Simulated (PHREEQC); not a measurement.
Solution (25 °C): 11 mmol/kgw NiSO4 and 180 mmol/kgw NiCl2. Closed to the air; pH follows from the charge balance.

Computed with PHREEQC (ion-association model, wateq4f.dat).

Give the saturation index SI = log(IAP/K) of Ni(OH)2 (Ni(OH)2), Morenosite (NiSO4:7H2O), before anything precipitates. Which could form?

Ni(OH)2 -0.92; Morenosite -2.09. All of them are undersaturated. (pH 5.64.)

A positive SI says that a solid can form, not how fast.
